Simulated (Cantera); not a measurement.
Cantera with NASA thermochemical tables; ideal gases at 1 bar, condensed phases pure. Values are per mole of reaction as written; species without (g) are pure solids or liquids, kept so even where they would boil at 1 bar. NbO: taken at fixed stoichiometry.

Between 300 and 2475 K, where is each reaction favourable under standard conditions?
- NbO + H₂O₂(g) → H₂O(g) + NbO₂


- NbO + H₂O₂(g) → H₂O(g) + NbO₂: ΔG° is -470 kJ at 300 K and -422 kJ at 2475 K; it stays negative (K > 1). ΔH° is -455 kJ and ΔS° -13 J/K at 2475 K.
